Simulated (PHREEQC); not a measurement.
PHREEQC input (ion-association model, wateq4f.dat):

```
SOLUTION 1
  temp 25
  units mmol/kgw
  pH 7 charge
  N(5) 4.4
  Li 4.4
END
```

Output:

```
Initial solution 1.

-----------------------------Solution composition------------------------------

	Elements           Molality       Moles

	Li                4.400e-03   4.400e-03
	N(5)              4.400e-03   4.400e-03

----------------------------Description of solution----------------------------

                                       pH  =   6.998      Charge balance
                                       pe  =   4.000
                        Activity of water  =   1.000
                 Ionic strength (mol/kgw)  =   4.400e-03
                       Mass of water (kg)  =   1.000e+00
                 Total alkalinity (eq/kg)  =   8.325e-21
                       Temperature (°C)  =  25.00
                  Electrical balance (eq)  =  -1.345e-13
 Percent error, 100*(Cat-|An|)/(Cat+|An|)  =  -0.00
                               Iterations  =   3
                                  Total H  = 1.110124e+02
                                  Total O  = 5.551942e+01

----------------------------Distribution of species----------------------------

                                               Log       Log       Log    mole V
   Species          Molality    Activity  Molality  Activity     Gamma  cm³/mol

   OH-             1.072e-07   9.968e-08    -6.970    -7.001    -0.031     (0)
   H+              1.072e-07   1.004e-07    -6.970    -6.998    -0.028      0.00
   H2O             5.551e+01   9.999e-01     1.744    -0.000     0.000     18.07
H(0)          1.426e-25
   H2              7.130e-26   7.138e-26   -25.147   -25.146     0.000     (0)
Li            4.400e-03
   Li+             4.400e-03   4.107e-03    -2.357    -2.386    -0.030     (0)
N(5)          4.400e-03
   NO3-            4.400e-03   4.090e-03    -2.357    -2.388    -0.032     (0)
O(0)          0.000e+00
   O2              0.000e+00   0.000e+00   -42.088   -42.087     0.000     (0)

------------------------------Saturation indices-------------------------------

  Phase               SI** log IAP   log K(298 K,   1 atm)

  H2(g)           -22.00    -25.15   -3.15  H2
  H2O(g)           -1.51     -0.00    1.51  H2O
  O2(g)           -39.19    -42.09   -2.89  O2

**For a gas, SI = log10(fugacity). Fugacity = pressure * phi / 1 atm.
  For ideal gases, phi = 1.
```

No solid was allowed to form. Rows of some solids may be left out of the saturation table. The pe isn't typed and stays at its default of 4, so the indices of metals, sulfur and redox gases mean little.
